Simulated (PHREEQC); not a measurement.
0.089 g of hydrous ferric oxide (600 m²/g; 0.2 weak and 0.005 strong sites per Fe, Dzombak-Morel constants, diffuse double layer) in 1 kg of water with 0.1 mol/kgw of an inert sodium salt and 0.076 mmol/kgw CaCl2 and 0.0017 mmol/kgw NaF, at 25 °C; the pH is set by adding NaOH or the inert anion's acid. Oxygen alone is held at its pressure in air (log pO2 = -0.68). CO2 from the air is kept out. Nothing may precipitate in this run.

Base run: PHREEQC, ion-association model, wateq4f.dat. Each further column changes one thing. The table gives Ca sorbed (%).

```json
[
 {"pH": "4", "base": "0.0", "no electrostatic term (-no_edl)": "0.0", "background salt from 0.1 to 0.01 mol/kgw": "0.0", "oxide from 0.089 to 0.44 g/kgw": "0.0", "2.4e-05 mol/kgw NaH2PO4 added": "0.0"},
 {"pH": "5", "base": "0.0", "no electrostatic term (-no_edl)": "0.1", "background salt from 0.1 to 0.01 mol/kgw": "0.0", "oxide from 0.089 to 0.44 g/kgw": "0.0", "2.4e-05 mol/kgw NaH2PO4 added": "0.0"},
 {"pH": "6.5", "base": "0.0", "no electrostatic term (-no_edl)": "1.8", "background salt from 0.1 to 0.01 mol/kgw": "0.0", "oxide from 0.089 to 0.44 g/kgw": "0.2", "2.4e-05 mol/kgw NaH2PO4 added": "0.1"},
 {"pH": "7.5", "base": "1.2", "no electrostatic term (-no_edl)": "4.3", "background salt from 0.1 to 0.01 mol/kgw": "1.4", "oxide from 0.089 to 0.44 g/kgw": "5.6", "2.4e-05 mol/kgw NaH2PO4 added": "2.7"},
 {"pH": "8.5", "base": "9.6", "no electrostatic term (-no_edl)": "6.5", "background salt from 0.1 to 0.01 mol/kgw": "12.6", "oxide from 0.089 to 0.44 g/kgw": "39.5", "2.4e-05 mol/kgw NaH2PO4 added": "11.8"},
 {"pH": "9.5", "base": "51.0", "no electrostatic term (-no_edl)": "8.9", "background salt from 0.1 to 0.01 mol/kgw": "62.8", "oxide from 0.089 to 0.44 g/kgw": "93.6", "2.4e-05 mol/kgw NaH2PO4 added": "52.7"},
 {"pH": "11", "base": "94.4", "no electrostatic term (-no_edl)": "8.3", "background salt from 0.1 to 0.01 mol/kgw": "99.0", "oxide from 0.089 to 0.44 g/kgw": "100.0", "2.4e-05 mol/kgw NaH2PO4 added": "92.9"},
 {"pH": "12", "base": "97.1", "no electrostatic term (-no_edl)": "7.5", "background salt from 0.1 to 0.01 mol/kgw": "99.8", "oxide from 0.089 to 0.44 g/kgw": "100.0", "2.4e-05 mol/kgw NaH2PO4 added": "94.3"}
]
```

 In at least one series the solution becomes supersaturated in solids that the run did not let form, among them Hydroxyapatite, Fluorapatite. H3PO4, which wateq4f.dat lacks, is added to it with the constant of phreeqc.dat.
